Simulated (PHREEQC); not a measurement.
Part of a PHREEQC output (ion-association model, phreeqc.dat) (species under 1e-09 mol/kgw left out):

```
Initial solution 1.

-----------------------------Solution composition------------------------------

	Elements           Molality       Moles

	Ca                9.800e-04   9.800e-04
	Cl                1.960e-03   1.960e-03
	Na                3.400e-01   3.400e-01
	S(6)              1.700e-01   1.700e-01
	Si                1.300e-04   1.300e-04

----------------------------Description of solution----------------------------

                                       pH  =   7.050      Charge balance
                                       pe  =   4.000
    Specific Conductance (µS/cm,  20°C)  = 20023
                        Density (g/cm³)  =   1.01976
                               Volume (L)  =   1.00442
                        Activity of water  =   0.992
                 Ionic strength (mol/kgw)  =   4.270e-01
                       Mass of water (kg)  =   1.000e+00
                 Total alkalinity (eq/kg)  =  -6.666e-17
                       Temperature (°C)  =  20.00
                  Electrical balance (eq)  =   1.110e-16
 Percent error, 100*(Cat-|An|)/(Cat+|An|)  =   0.00
                               Iterations  =   7
                                  Total H  = 1.110130e+02
                                  Total O  = 5.618674e+01

----------------------------Distribution of species----------------------------

                                               Log       Log       Log    mole V
   Species          Molality    Activity  Molality  Activity     Gamma  cm³/mol

   OH-             1.177e-07   7.616e-08    -6.929    -7.118    -0.189     -3.30
   H+              1.156e-07   8.916e-08    -6.937    -7.050    -0.113      0.00
   H2O             5.551e+01   9.920e-01     1.744    -0.003     0.000     18.05
Ca            9.800e-04
   CaSO4           5.311e-04   5.859e-04    -3.275    -3.232     0.043      7.30
   Ca+2            4.489e-04   1.214e-04    -3.348    -3.916    -0.568    -17.04
Cl            1.960e-03
   Cl-             1.960e-03   1.299e-03    -2.708    -2.886    -0.179     18.46
Na            3.400e-01
   Na+             2.981e-01   2.153e-01    -0.526    -0.667    -0.141     -0.94
   NaSO4-          4.192e-02   2.945e-02    -1.378    -1.531    -0.153     19.58
S(6)          1.700e-01
   SO4-2           1.275e-01   2.820e-02    -0.894    -1.550    -0.655     16.04
   NaSO4-          4.192e-02   2.945e-02    -1.378    -1.531    -0.153     19.58
   CaSO4           5.311e-04   5.859e-04    -3.275    -3.232     0.043      7.30
   HSO4-           2.998e-07   2.197e-07    -6.523    -6.658    -0.135     40.44
Si            1.300e-04
   H4SiO4          1.297e-04   1.431e-04    -3.887    -3.844     0.043     52.53
   H3SiO4-         2.979e-07   1.977e-07    -6.526    -6.704    -0.178     28.39

------------------------------Saturation indices-------------------------------

  Phase               SI** log IAP   log K(293 K,   1 atm)

  Chalcedony       -0.23     -3.84   -3.61  SiO2
  Gypsum           -0.89     -5.47   -4.58  CaSO4:2H2O
  H2(g)           -22.14    -25.23   -3.09  H2
  H2O(g)           -1.64     -0.00    1.63  H2O
  Halite           -5.12     -3.55    1.57  NaCl
  O2(g)           -40.72    -43.57   -2.85  O2
  Quartz            0.22     -3.84   -4.06  SiO2
  SiO2(a)          -1.08     -3.84   -2.75  SiO2

**For a gas, SI = log10(fugacity). Fugacity = pressure * phi / 1 atm.
  For ideal gases, phi = 1.
```

What share of the Na does its main species hold, and what mean charge does dissolved Na carry?

Na+ holds 88 % of the Na; over all its species the charge per Na is 0.75.

Precipitation was switched off in this run. Saturation is exceeded, for instance for Quartz (slow to form); the values hold only as long as no solid forms. Species that the database lacks are ignored. Rows of some solids may be left out of the saturation table. The pe isn't typed and stays at its default of 4, so the indices of metals, sulfur and redox gases mean little.
